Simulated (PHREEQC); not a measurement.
0.76 g of hydrous ferric oxide (600 m²/g; 0.2 weak and 0.005 strong sites per Fe, Dzombak-Morel constants, diffuse double layer) in 1 kg of water with 0.05 mol/kgw of an inert sodium salt and 0.0013 mol NaAsO2, at 25 °C; the pH is set by adding NaOH or the inert anion's acid. The system is closed to oxygen. No CO2 enters from the air. No solid was allowed to form.

Base run: PHREEQC, ion-association model, wateq4f.dat. Each further column changes one thing. The table gives surface charge σ (C/m²).

```
pH       base  background salt from 0.05 to 0.005 mol/kgw  oxide from 0.76 to 3.8 g/kgw  0.0069 mol/kgw MnCl2 added
-----  ------  ------------------------------------------  ----------------------------  --------------------------
3       0.183                                       0.134                         0.309                       0.193
3.67    0.142                                       0.104                         0.286                       0.149
4.33    0.111                                       0.080                         0.236                       0.117
5       0.087                                       0.057                         0.170                       0.092
5.67    0.063                                       0.037                         0.110                       0.070
6.33    0.041                                       0.022                         0.065                       0.050
7.67    0.009                                       0.004                         0.012                       0.054
8.33   -0.004                                      -0.002                        -0.006                       0.060
9      -0.018                                      -0.009                        -0.025                       0.064
9.67   -0.037                                      -0.018                        -0.053                       0.066
10.33  -0.067                                      -0.035                        -0.093                       0.061
11     -0.123                                      -0.067                        -0.150                       0.050
```

The oxide is taken as insoluble; below pH 4 it would dissolve. In at least one series the solution becomes supersaturated in solids that the run did not let form, among them Pyrochroite.
